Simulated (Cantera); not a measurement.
What does this Cantera script print?

```python
import numpy as np
import cantera as ct

gas_names = [...]  # 95 gases of nasa_gas.yaml made of C, F, H
cond_names = """
    C(gr) C6H6(L) C7H8(L) C8H18(L),n-octa
""".split()


# ... load() reads the species with a 1 bar reference pressure and builds the phases ...
atoms = {
    'C2F6': {'C': 2, 'F': 6},
    'H2': {'H': 2},
}
top_T = {'C(gr)': 4500}  # K; cautious upper limits of use, not melting points


# ... equilibrate(T, P, feed) seeds the gas with the atoms and calls Mixture.equilibrate('TP', solver="vcs", rtol=1e-11, max_steps=5000) ...
results = []
feed = {'C2F6': 1, 'H2': 0.71}  # mol
T = 2398  # K
P = 27000  # Pa
mix = equilibrate(T, P, feed)
results.append((T, P, feed, dict(zip(mix.species_names, mix.species_moles))))
print(gas.report(threshold=1e-05))
for i in range(1, mix.n_phases):
    print(f"{mix.phase(i).name:16s} {mix.phase_moles(i):12.5e} mol")
```

It prints:

```
       temperature   2398 K
          pressure   27000 Pa
           density   0.060589 kg/m^3
  mean mol. weight   44.742 kg/kmol
   phase of matter   gas

                          1 kg             1 kmol
                     ---------------   ---------------
          enthalpy       -6.9382e+06       -3.1043e+08  J
   internal energy       -7.3838e+06       -3.3037e+08  J
           entropy            7554.6        3.3801e+05  J/K
    Gibbs function       -2.5054e+07        -1.121e+09  J
 heat capacity c_p            1313.9             58785  J/K
 heat capacity c_v              1128             50470  J/K

                      mass frac. Y      mole frac. X     chem. pot. / RT
                     ---------------   ---------------   ---------------
                CF        0.00084571         0.0012202            -25.72
               CF2           0.19417           0.17372           -48.272
               CF3          0.022195          0.014391           -70.825
               CF4           0.54537           0.27727           -93.378
              CHF3        3.4471e-05        2.2028e-05           -89.232
              C2F2        1.5997e-05        1.1541e-05           -51.439
              C2F4        5.8416e-05        2.6132e-05           -96.545
                 F          0.022029          0.051878           -22.553
                 H        3.0455e-07        1.3518e-05           -18.407
                HF           0.21528           0.48144            -40.96
     [  +85 minor]        1.6058e-06        2.1275e-06

C(gr)             6.23590e-01 mol
```

Equilibrium computed with Cantera from the NASA thermochemical tables; the gas is ideal and each condensed phase is pure. The feed counts by its element totals alone. The tables' values for C2F4 are old estimates; treat these amounts as uncertain. Gases not in the tables: C2F6 and larger saturated fluorocarbons.
